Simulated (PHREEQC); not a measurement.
Synthetic water in mg/kgw, 25 °C, pH 1.94, pe 9.2:

| constituent | mg/kgw |
|---|---|
| Na | 1100 |
| K | 2.18 |
| Ca | 84.1 |
| Mg | 299 |
| Cl | 585 |
| S(6) as SO4 | 3920 |
| Cd | 2.66 |
| Li | 1.17 |
| Si as SiO2 | 36.9 |
| Al | 9.44 |
| Ba | 2.75 |

Na is adjusted to close the charge balance.
Valence states are taken as typed.

Model: ion-association model, phreeqc.dat, run in PHREEQC.

### Question
The ionic strength comes out as 0.102 mol/kgw. What activity coefficients do Cd(SO4)2-2, HSO4-, AlSO4+, Al(SO4)2-, Ba+2 get?

### Answer
Cd(SO4)2-2 0.37, HSO4- 0.78, AlSO4+ 0.77, Al(SO4)2- 0.77, Ba+2 0.36.

No solid was allowed to form. Examples of supersaturated solids here: Barite, Quartz (slow to form). Others may be too.
